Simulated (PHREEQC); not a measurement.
Predominance of Mn at 25 °C: total Mn 0.0008 mol/kgw, in an inert sodium salt; pH is set by adding NaOH or an inert acid, and the ionic strength runs from 0.014 to 0.15 mol/kgw over the map. No CO2 enters from the air. The second axis is pe, inside the stability field of water, with full redox equilibrium. Solids allowed: Pyrochroite, Pyrolusite, Manganite, Hausmannite, Bixbyite. Others were left out.  Each point names the form that holds most of the Mn.

Computed with PHREEQC (ion-association model, wateq4f.dat).

Question: Which form predominates at each of these points? (1) pH 11, pe 8 (Eh 0.47 V); (2) pH 6, pe 5 (Eh 0.30 V); (3) pH 12, pe -2.5 (Eh -0.15 V).

Answer: (1) Pyrolusite (solid); (2) Mn+2; (3) Hausmannite (solid).

Phases and species missing from the database can't appear, and slow reactions may keep a real system off this map.
